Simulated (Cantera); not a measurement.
A closed system holds: 1 mol SiC, 0.015 mol N₂O, 1.2 mol N₂.

Equilibrium computed with Cantera from the NASA thermochemical tables; the gas is ideal and each condensed phase is pure. Candidate condensed phases: C, Si, SiC, SiO₂, Si₂N₂O, Si₃N₄; 34 gas species. Mutual solubility and eutectic melting of coexisting phases are not modelled. Equilibrium is a limit: real reactors are often held back by kinetics, nucleation or transport.

Stable condensed phases, one row left out:

```
T in °C \ P in Pa
            0.10    0.50     2.5      13      63     320    1600    7900   40000  200000 1000000
   1825        A       A       A       B       B       C       C       C       C       D       D
   1775        A       A       B       B       C       C       C       C       C       D       D
   1725        A       A       B       B       C       C       C       C       D       E       E
   1675        A       B       B       C       C       C       C       C       D       E       F
   1575        B       B       C       C       C       C       C       G       G       G       F
   1525        B       B       C       C       C       C       C       G       G       H       F
   1475        B       C       C       C       C       C       C       G       G       F       F
   1425        C       C       C       C       C       C       G       G       G       F       F
   1375        C       C       C       C       C       C       G       G       H       F       F
   1325        C       C       C       C       C       G       G       G       F       F       F
```

A: C; B: C + SiC; C: SiC; D: SiC + Si₃N₄; E: SiC + Si₂N₂O + Si₃N₄; F: C + Si₂N₂O + Si₃N₄; G: SiC + Si₂N₂O; H: C + SiC + Si₂N₂O.

Question: Give the row for 1625 °C.

Answer: 0.10: C; 0.50: C + SiC; 2.5: C + SiC; 13: SiC; 63: SiC; 320: SiC; 1600: SiC; 7900: SiC; 40000: SiC + Si₂N₂O; 200000: SiC + Si₂N₂O; 1000000: C + Si₂N₂O + Si₃N₄.
